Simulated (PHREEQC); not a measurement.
1.7 g of hydrous ferric oxide (600 m²/g; 0.2 weak and 0.005 strong sites per Fe, Dzombak-Morel constants, diffuse double layer) in 1 kg of water with 0.005 mol/kgw of an inert sodium salt and 2.1e-05 mol BaCl2 and 0.0037 mol MgCl2, at 25 °C; the pH is set by adding NaOH or the inert anion's acid. Oxygen alone is held at its pressure in air (log pO2 = -0.68). CO2 from the air is kept out. Precipitation was switched off in this run.

The numbers come from PHREEQC with the ion-association model, wateq4f.dat.

```
pH    Ba sorbed (%)  Mg sorbed (%)  surface charge σ (C/m²)  surface potential ψ (mV)
----  -------------  -------------  -----------------------  ------------------------
4               0.0            0.0                    0.244                       177
4.5             0.0            0.0                    0.185                       164
5.5             0.1            0.0                    0.091                       128
6               0.3            0.1                    0.060                       107
6.5             1.7            0.5                    0.037                        85
7.5            20.9           15.1                    0.016                        49
8              23.7           31.0                    0.014                        44
8.5            18.7           43.5                    0.013                        41
9.5             4.6           53.1                    0.012                        39
10              1.9           54.1                    0.011                        39
10.5            0.9           54.4                    0.011                        38
11.5            0.6           54.3                    0.010                        31
12              1.0           54.1                    0.008                        22
```

Along this series the solution becomes supersaturated in solids that the run did not let form, among them Brucite. Species that the database lacks are ignored.
